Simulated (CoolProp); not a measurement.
A simple Rankine cycle with isopentane: condensing at 328.15 K, boiler at 2.21 MPa, turbine inlet 499 K, turbine efficiency 0.9, pump efficiency 0.8, no recuperator. Each further row changes one setting.

Model: reference Helmholtz-energy equation of state, Lemmon 2006, in CoolProp. It is a short technical equation, of lower accuracy than the large ones.

| case | thermal efficiency (%) | net work (kJ/kg) | heat in (kJ/kg) | turbine exit temperature (K) | volume ratio over the turbine |
|---|---|---|---|---|---|
| as stated | 14.3 | 94.4 | 659 | ___ | 9.98 |
| condensing temperature 320.15 K | 15.4 | 105 | 678 | 439.2 | 12.5 |
| boiler pressure 1.55 MPa | ___ | 83.4 | ___ | 455.0 | 6.67 |
| turbine efficiency 0.8 | 12.7 | 83.5 | 659 | 448.7 | 10.1 |

### Question
Some entries are withheld; supply them.

### Answer

- as stated, turbine exit temperature (K): 444.1
- boiler pressure 1.55 MPa, thermal efficiency (%): 12.4
- boiler pressure 1.55 MPa, heat in (kJ/kg): 674
